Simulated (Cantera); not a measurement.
Input (Python, Cantera) and output of one run.

```python
import numpy as np
import cantera as ct

gas_names = """
    F FO FO2 F2 F2O FS2F,fluorodisu N NF NF2 NF3 NO NO2 NO3 N2 N2O O O2 O3 S SF SF2 SF3 SF4 SF5 SF6 SN
    SO SOF2 SO2 SO2F2 SO3 S2 S2F2,thiothiony S2O S8
""".split()
cond_names = """
    S(cr1) S(cr2) S(L)
""".split()


# ... load() reads the species with a 1 bar reference pressure and builds the phases ...
atoms = {
    'SF6': {'S': 1, 'F': 6},
    'O2': {'O': 2},
    'N2': {'N': 2},
}
top_T = {}  # K; cautious upper limits of use, not melting points


# ... equilibrate(T, P, feed) seeds the gas with the atoms and calls Mixture.equilibrate('TP', solver="vcs", rtol=1e-11, max_steps=5000) ...
results = []
feed = {'SF6': 1, 'O2': 0.93, 'N2': 1.2}  # mol
P = 52  # Pa
for T in [1648, 1723, 1798, 1873, 1948, 2023, 2098, 2173, 2248, 2323, 2398]:
    mix = equilibrate(T, P, feed)
    results.append((T, P, feed, dict(zip(mix.species_names, mix.species_moles))))

top = {s: max(r[3][s] / sum(r[3][g] for g in gas_names) for r in results) for s in gas_names}
cols = sorted((s for s in top if top[s] > 1e-06), key=lambda s: -top[s])[:7]
seen = [c for c in cond_names if any(r[3].get(c, 0) > 1e-12 for r in results)]
print("log10 of partial pressures in bar; condensed amounts in mol")
print(f"{'T/K':>10s}" + "".join(f"{s[:9]:>10s}" for s in cols + seen))
for T, P, feed, n in results:
    ng = sum(n[g] for g in gas_names)
    print(f"{T:10.4g}" + "".join(f"{np.log10(max(n[s] / ng * P / 1e5, 1e-99)):10.3f}" for s in cols)
          + "".join(f"{n.get(c, 0):10.4g}" for c in seen))
```

Result:

```
log10 of partial pressures in bar; condensed amounts in mol
       T/K         F        N2       SO2        SO         O         S      SOF2
      1648    -3.427    -4.104    -4.253    -6.756    -7.604    -9.598    -5.119
      1723    -3.424    -4.109    -4.238    -6.108    -7.469    -8.351    -5.447
      1798    -3.422    -4.112    -4.239    -5.626    -7.249    -7.416    -5.860
      1873    -3.421    -4.116    -4.249    -5.306    -6.932    -6.794    -6.365
      1948    -3.421    -4.118    -4.262    -5.129    -6.524    -6.454    -6.951
      2023    -3.421    -4.120    -4.279    -5.017    -6.100    -6.237    -7.546
      2098    -3.423    -4.123    -4.306    -4.911    -5.719    -6.019    -8.099
      2173    -3.426    -4.126    -4.349    -4.802    -5.391    -5.781    -8.607
      2248    -3.430    -4.131    -4.411    -4.702    -5.108    -5.536    -9.084
      2323    -3.437    -4.138    -4.501    -4.618    -4.863    -5.297    -9.546
      2398    -3.445    -4.147    -4.627    -4.561    -4.654    -5.074   -10.005
```

These are equilibrium values from Cantera (NASA tables, ideal gas, pure condensed phases), not measurements of a reactor. The tables' values for SOF2, SF3 are old estimates; treat these amounts as uncertain.
